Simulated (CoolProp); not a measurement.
A single-stage vapour-compression cycle with R1234ze(E): evaporating at 228.15 K (dew point), condensing at 296.15 K (bubble point), superheat 10 K, subcooling 2 K, compressor efficiency 0.9, no pressure losses. Each further row changes one setting.

Computed with CoolProp (reference Helmholtz-energy equation of state, Thol 2016).

| case | cooling COP | pressure ratio | discharge temperature (K) | refrigerating effect (kJ/kg) | volumetric capacity (kJ/m³) |
|---|---|---|---|---|---|
| as stated | … | 16.8 | 317.0 | 132 | 215 |
| evaporating temperature 233.15 K | 2.51 | 12.8 | … | 136 | 286 |
| condensing temperature 291.15 K | 2.48 | 14.4 | … | 139 | 226 |
| subcooling 7 K | 2.33 | 16.8 | 317.0 | 139 | 226 |
| superheat 20 K | … | 16.8 | 327.8 | 140 | 218 |
| compressor efficiency 0.8 | 1.97 | 16.8 | … | 132 | 215 |

Task: Fill in the missing entries.

Result: 
- as stated, cooling COP: 2.22
- evaporating temperature 233.15 K, discharge temperature (K): 315.0
- condensing temperature 291.15 K, discharge temperature (K): 312.0
- superheat 20 K, cooling COP: 2.25
- compressor efficiency 0.8, discharge temperature (K): 324.6
